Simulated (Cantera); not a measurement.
Charge: 1 mol CHF3, 0.61 mol H2, held at 2525 K and 0.100 bar.

Cantera equilibrium calculation (NASA polynomials, part measured and part estimated; ideal gas, pure solids and liquids). Candidate condensed phases: C, C6H6, C7H8, C8H18; 95 gas species. Gases not in the tables: C2F6 and larger saturated fluorocarbons. The numbers say what is thermodynamically allowed, not how fast it happens.

Base state: HF 0.815, F 0.0923, CF2 0.0814, CF4 0.00574, CF 0.00325, CF3 0.00177, H 0.000155 (mole fractions); condensed: C(graphite).

Problem. What changes in the equilibrium state with this change: 0.28 mol CH4 added?

Solution. 
| species | before | after |
|---|---|---|
| HF | 0.815 | 0.936 |
| H2 | 3.05e-6 | 0.0438 |
| H | 0.000155 | 0.0185 |
| F | 0.0923 | 0.000884 |
| CF2 | 0.0814 | 7.48e-6 |
| CF4 | 0.00574 | <1e-9 |
| CF3 | 0.00177 | 1.55e-9 |
| C2H2 (acetylene) | 3.66e-8 | 0.000525 |
| C(graphite), mol | 0.749 | 1.28 |
